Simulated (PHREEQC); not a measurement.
PHREEQC input (ion-association model, wateq4f.dat):

```
SOLUTION 1
  temp 45
  units mol/kgw
  pH 7 charge
  Cl 0.16667
  Zn 0.083
  Na 0.00067
  S(6) 0.00017
END
```

Output (species under 1e-08 mol/kgw left out):

```
Initial solution 1.

-----------------------------Solution composition------------------------------

	Elements           Molality       Moles

	Cl                1.667e-01   1.667e-01
	Na                6.700e-04   6.700e-04
	S(6)              1.700e-04   1.700e-04
	Zn                8.300e-02   8.300e-02

----------------------------Description of solution----------------------------

                                       pH  =   3.571      Charge balance
                                       pe  =   4.000
                        Activity of water  =   0.996
                 Ionic strength (mol/kgw)  =   2.098e-01
                       Mass of water (kg)  =   1.000e+00
                 Total alkalinity (eq/kg)  =  -3.400e-04
                       Temperature (°C)  =  45.00
                  Electrical balance (eq)  =  -7.122e-15
 Percent error, 100*(Cat-|An|)/(Cat+|An|)  =  -0.00
                               Iterations  =   6
                                  Total H  = 1.110128e+02
                                  Total O  = 5.550690e+01

----------------------------Distribution of species----------------------------

                                               Log       Log       Log    mole V
   Species          Molality    Activity  Molality  Activity     Gamma  cm³/mol

   H+              3.396e-04   2.683e-04    -3.469    -3.571    -0.102      0.00
   H2O             5.551e+01   9.961e-01     1.744    -0.002     0.000     18.19
Cl            1.667e-01
   Cl-             1.455e-01   1.018e-01    -0.837    -0.992    -0.155     (0)
   ZnCl+           1.755e-02   1.241e-02    -1.756    -1.906    -0.151     (0)
   ZnCl2           1.358e-03   1.426e-03    -2.867    -2.846     0.021     (0)
   ZnCl3-          2.578e-04   1.822e-04    -3.589    -3.739    -0.151     (0)
   ZnCl4-2         3.834e-05   1.078e-05    -4.416    -4.967    -0.551     (0)
   ZnOHCl          2.363e-07   2.480e-07    -6.627    -6.606     0.021     (0)
Na            6.700e-04
   Na+             6.699e-04   4.909e-04    -3.174    -3.309    -0.135     (0)
   NaSO4-          7.269e-08   5.350e-08    -7.139    -7.272    -0.133     (0)
S(6)          1.700e-04
   ZnSO4           9.872e-05   1.036e-04    -4.006    -3.985     0.021     (0)
   SO4-2           7.000e-05   1.931e-05    -4.155    -4.714    -0.559     (0)
   HSO4-           1.121e-06   8.047e-07    -5.950    -6.094    -0.144     (0)
   NaSO4-          7.269e-08   5.350e-08    -7.139    -7.272    -0.133     (0)
   Zn(SO4)2-2      4.789e-08   1.407e-08    -7.320    -7.852    -0.532     (0)
Zn            8.300e-02
   Zn+2            6.369e-02   1.981e-02    -1.196    -1.703    -0.507     (0)
   ZnCl+           1.755e-02   1.241e-02    -1.756    -1.906    -0.151     (0)
   ZnCl2           1.358e-03   1.426e-03    -2.867    -2.846     0.021     (0)
   ZnCl3-          2.578e-04   1.822e-04    -3.589    -3.739    -0.151     (0)
   ZnSO4           9.872e-05   1.036e-04    -4.006    -3.985     0.021     (0)
   ZnCl4-2         3.834e-05   1.078e-05    -4.416    -4.967    -0.551     (0)
   ZnOH+           4.540e-07   3.343e-07    -6.343    -6.476    -0.133     (0)
   ZnOHCl          2.363e-07   2.480e-07    -6.627    -6.606     0.021     (0)
   Zn(SO4)2-2      4.789e-08   1.407e-08    -7.320    -7.852    -0.532     (0)

------------------------------Saturation indices-------------------------------

  Phase               SI** log IAP   log K(318 K,   1 atm)

  Bianchite        -4.66     -6.43   -1.77  ZnSO4:6H2O
  Goslarite        -4.62     -6.43   -1.81  ZnSO4:7H2O
  H2(g)           -15.14    -18.37   -3.23  H2
  H2O(g)           -1.03     -0.00    1.03  H2O
  Halite           -5.93     -4.30    1.62  NaCl
  Mirabilite      -11.11    -11.35   -0.24  Na2SO4:10H2O
  O2(g)           -46.58    -49.59   -3.01  O2
  Thenardite      -11.13    -11.33   -0.21  Na2SO4
  Zincite(c)       -4.69      5.44   10.13  ZnO
  Zincosite        -8.54     -6.42    2.13  ZnSO4
  Zn(OH)2-a        -7.01      5.44   12.45  Zn(OH)2
  Zn(OH)2-b        -6.31      5.44   11.75  Zn(OH)2
  Zn(OH)2-c        -6.76      5.44   12.20  Zn(OH)2
  Zn(OH)2-e        -6.06      5.44   11.50  Zn(OH)2
  Zn(OH)2-g        -6.27      5.44   11.71  Zn(OH)2
  Zn2(OH)2SO4      -8.48     -0.98    7.50  Zn2(OH)2SO4
  Zn2(OH)3Cl       -8.89      6.31   15.20  Zn2(OH)3Cl
  Zn3O(SO4)2      -23.56     -7.40   16.16  ZnO:2ZnSO4
  Zn4(OH)6SO4     -18.51      9.89   28.40  Zn4(OH)6SO4
  Zn5(OH)8Cl2     -20.44     18.06   38.50  Zn5(OH)8Cl2
  ZnCl2            -9.91     -3.69    6.22  ZnCl2
  ZnMetal         -33.77     -9.70   24.06  Zn
  ZnO(a)           -5.87      5.44   11.31  ZnO
  ZnSO4:H2O        -5.36     -6.42   -1.06  ZnSO4:H2O

**For a gas, SI = log10(fugacity). Fugacity = pressure * phi / 1 atm.
  For ideal gases, phi = 1.
```

Precipitation was switched off in this run. Species that the database lacks are ignored. Constants without temperature data keep their 25 °C values here. Rows of some solids may be left out of the saturation table. The pe isn't typed and stays at its default of 4, so the indices of metals, sulfur and redox gases mean little. Solids whose constants lack an enthalpy keep their 25 °C log K in the table.
